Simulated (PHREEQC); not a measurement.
PHREEQC input (ion-association model, wateq4f.dat):

```
SOLUTION 1
  temp 30
  units mol/kgw
  pH 7 charge
  Cl 0.138
  Cd 0.069
  Li 0.0162
END
```

Output (species under 1e-10 mol/kgw left out):

```
Initial solution 1.

-----------------------------Solution composition------------------------------

	Elements           Molality       Moles

	Cd                6.900e-02   6.900e-02
	Cl                1.380e-01   1.380e-01
	Li                1.620e-02   1.620e-02

----------------------------Description of solution----------------------------

                                       pH  =   9.103      Charge balance
                                       pe  =   4.000
                        Activity of water  =   0.997
                 Ionic strength (mol/kgw)  =   8.842e-02
                       Mass of water (kg)  =   1.000e+00
                 Total alkalinity (eq/kg)  =   1.620e-02
                       Temperature (°C)  =  30.00
                  Electrical balance (eq)  =   8.094e-13
 Percent error, 100*(Cat-|An|)/(Cat+|An|)  =   0.00
                               Iterations  =  11
                                  Total H  = 1.110286e+02
                                  Total O  = 5.552242e+01

----------------------------Distribution of species----------------------------

                                               Log       Log       Log    mole V
   Species          Molality    Activity  Molality  Activity     Gamma  cm³/mol

   OH-             2.379e-05   1.830e-05    -4.624    -4.737    -0.114     (0)
   H+              9.509e-10   7.885e-10    -9.022    -9.103    -0.081      0.00
   H2O             5.551e+01   9.973e-01     1.744    -0.001     0.000     18.09
Cd            6.900e-02
   CdCl+           3.371e-02   2.652e-02    -1.472    -1.577    -0.104     (0)
   CdOHCl          1.507e-02   1.538e-02    -1.822    -1.813     0.009     (0)
   Cd+2            1.227e-02   4.695e-03    -1.911    -2.328    -0.417     (0)
   CdCl2           6.416e-03   6.548e-03    -2.193    -2.184     0.009     (0)
   CdOH+           9.043e-04   7.112e-04    -3.044    -3.148    -0.104     (0)
   CdCl3-          3.291e-04   2.588e-04    -3.483    -3.587    -0.104     (0)
   Cd2OH+3         1.335e-04   1.538e-05    -3.874    -4.813    -0.938     (0)
   Cd(OH)2         3.287e-05   3.355e-05    -4.483    -4.474     0.009     (0)
   Cd(OH)3-        6.053e-09   4.761e-09    -8.218    -8.322    -0.104     (0)
Cl            1.380e-01
   Cl-             7.540e-02   5.818e-02    -1.123    -1.235    -0.113     (0)
   CdCl+           3.371e-02   2.652e-02    -1.472    -1.577    -0.104     (0)
   CdOHCl          1.507e-02   1.538e-02    -1.822    -1.813     0.009     (0)
   CdCl2           6.416e-03   6.548e-03    -2.193    -2.184     0.009     (0)
   CdCl3-          3.291e-04   2.588e-04    -3.483    -3.587    -0.104     (0)
Li            1.620e-02
   Li+             1.620e-02   1.298e-02    -1.790    -1.887    -0.096     (0)

------------------------------Saturation indices-------------------------------

  Phase               SI** log IAP   log K(303 K,   1 atm)

  Cd(gamma)       -23.70    -10.33   13.37  Cd
  Cd(OH)2           2.23     15.88   13.65  Cd(OH)2
  Cd(OH)2(a)        2.40     15.88   13.48  Cd(OH)2
  CdCl2            -4.06     -4.80   -0.73  CdCl2
  CdCl2:2.5H2O     -2.88     -4.80   -1.92  CdCl2:2.5H2O
  CdCl2:H2O        -3.07     -4.80   -1.73  CdCl2:H2O
  CdMetal         -23.60    -10.33   13.27  Cd
  CdOHCl            2.11      5.54    3.43  CdOHCl
  H2(g)           -26.21    -29.38   -3.17  H2
  H2O(g)           -1.38     -0.00    1.38  H2O
  Monteponite       2.41     15.88   13.47  CdO
  O2(g)           -29.11    -32.04   -2.93  O2

**For a gas, SI = log10(fugacity). Fugacity = pressure * phi / 1 atm.
  For ideal gases, phi = 1.
```

This is a speciation only: nothing precipitates in the calculation. Examples of supersaturated solids here: CdOHCl, Cd(OH)2. Others may be too. Rows of some solids may be left out of the saturation table. The pe isn't typed and stays at its default of 4, so the indices of metals, sulfur and redox gases mean little.
